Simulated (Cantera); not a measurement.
Cantera with NASA thermochemical tables; ideal gases at 1 bar, condensed phases pure. Values are per mole of reaction as written; species without (g) are pure solids or liquids, kept so even where they would boil at 1 bar.

2 BN + 4 H₂(g) + Cl₂(g) ⇌ 2 NH₄Cl + 2 B

| T (K) | ΔH° (kJ) | ΔS° (J/K) | ΔG° (kJ) | log10 K |
|---|---|---|---|---|
| 448 | (withheld) | (withheld) | (withheld) | (withheld) |
| 523 | (withheld) | (withheld) | (withheld) | (withheld) |
| 598 | (withheld) | (withheld) | (withheld) | (withheld) |
| 673 | (withheld) | (withheld) | (withheld) | (withheld) |
| 748 | -108.8 | -536.1 | 292.2 | -20.40 |

Q: What belongs in the gaps?

A: 
- 448, ΔH° (kJ): -123.4
- 448, ΔS° (J/K): -563.9
- 448, ΔG° (kJ): 129.2
- 448, log10 K: -15.06
- 523, ΔH° (kJ): -115.0
- 523, ΔS° (J/K): -545.5
- 523, ΔG° (kJ): 170.3
- 523, log10 K: -17.00
- 598, ΔH° (kJ): -114.0
- 598, ΔS° (J/K): -543.7
- 598, ΔG° (kJ): 211.1
- 598, log10 K: -18.44
- 673, ΔH° (kJ): -111.9
- 673, ΔS° (J/K): -540.4
- 673, ΔG° (kJ): 251.8
- 673, log10 K: -19.54
